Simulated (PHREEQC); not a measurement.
Part of a PHREEQC output (ion-association model, phreeqc.dat) (species under 1e-09 mol/kgw left out):

```
Initial solution 1.

-----------------------------Solution composition------------------------------

	Elements           Molality       Moles

	K                 3.102e-02   3.102e-02
	N(5)              2.000e-02   2.000e-02
	P                 2.350e-05   2.350e-05

----------------------------Description of solution----------------------------

                                       pH  =  11.960      Charge balance
                                       pe  =   4.000
    Specific Conductance (µS/cm,  25°C)  = 5247
                        Density (g/cm³)  =   0.99885
                               Volume (L)  =   1.00380
                        Activity of water  =   0.999
                 Ionic strength (mol/kgw)  =   3.107e-02
                       Mass of water (kg)  =   1.000e+00
                 Total alkalinity (eq/kg)  =   1.100e-02
                       Temperature (°C)  =  25.00
                  Electrical balance (eq)  =   1.155e-11
 Percent error, 100*(Cat-|An|)/(Cat+|An|)  =   0.00
                               Iterations  =  10
                                  Total H  = 1.110234e+02
                                  Total O  = 5.557728e+01

----------------------------Distribution of species----------------------------

                                               Log       Log       Log    mole V
   Species          Molality    Activity  Molality  Activity     Gamma  cm³/mol

   OH-             1.097e-02   9.231e-03    -1.960    -2.035    -0.075     -3.94
   H2O             5.551e+01   9.989e-01     1.744    -0.000     0.000     18.07
K             3.102e-02
   K+              3.102e-02   2.615e-02    -1.508    -1.583    -0.074      9.13
   KHPO4-          3.664e-07   3.129e-07    -6.436    -6.505    -0.068     38.28
N(5)          2.000e-02
   NO3-            2.000e-02   1.677e-02    -1.699    -1.776    -0.077     29.63
P             2.350e-05
   HPO4-2          1.167e-05   6.138e-06    -4.933    -5.212    -0.279      7.26
   PO4-3           1.147e-05   2.527e-06    -4.941    -5.597    -0.657    -22.04
   KHPO4-          3.664e-07   3.129e-07    -6.436    -6.505    -0.068     38.28

------------------------------Saturation indices-------------------------------

  Phase               SI** log IAP   log K(298 K,   1 atm)

  H2(g)           -31.97    -35.07   -3.10  H2
  H2O(g)           -1.50     -0.00    1.50  H2O
  O2(g)           -19.35    -22.24   -2.89  O2

**For a gas, SI = log10(fugacity). Fugacity = pressure * phi / 1 atm.
  For ideal gases, phi = 1.
```

**Question.** What share of the P does its main species hold, and what mean charge does dissolved P carry?

**Answer.** HPO4-2 holds 50 % of the P; over all its species the charge per P is -2.47.

No solid was allowed to form. Complexes and solids missing from the database can't appear. Rows of some solids may be left out of the saturation table. The pe isn't typed and stays at its default of 4, so the indices of metals, sulfur and redox gases mean little.
